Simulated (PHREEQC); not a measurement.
**Brine: an equilibrium model**

Solution (35 °C): 0.95 mol/kgw MgCl2, 0.44 mol/kgw BaCl2 and 0.1 mol/kgw KBr. Closed to the air; pH follows from the charge balance.

The numbers come from PHREEQC with the Pitzer model, pitzer.dat.

Task: Give the saturation index SI = log(IAP/K) of Sylvite (KCl), Carnallite (KMgCl3:6H2O), Bischofite (MgCl2:6H2O), before anything precipitates. Which could form?

Result: Sylvite -1.93; Carnallite -5.37; Bischofite -4.46. All of them are undersaturated.

A positive SI says that a solid can form, not how fast.
